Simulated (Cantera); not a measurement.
**Reactions in the system Cl-H-N**

Source: NASA polynomial tables (part measured, part estimated), evaluated in Cantera. Values are per mole of reaction as written; species without (g) are pure solids or liquids, kept so even where they would boil at 1 bar.

2 H(g) + 2 NH3(g) + Cl2(g) = 2 NH4Cl

| T (K) | ΔH° (kJ) | ΔS° (J/K) | ΔG° (kJ) | log10 K |
|---|---|---|---|---|
| 398 | -969.3 | -637.0 | -715.8 | 93.94 |
| 448 | -966.5 | -630.2 | -684.1 | 79.76 |
| 498 | -957.3 | -610.2 | -653.4 | 68.53 |
| 548 | -956.1 | -608.0 | -622.9 | 59.38 |
| 598 | -954.6 | -605.3 | -592.6 | 51.76 |
| 648 | -952.7 | -602.3 | -562.4 | 45.33 |
| 698 | -950.4 | -598.8 | -532.4 | 39.84 |
| 748 | -947.7 | -595.1 | -502.5 | 35.09 |
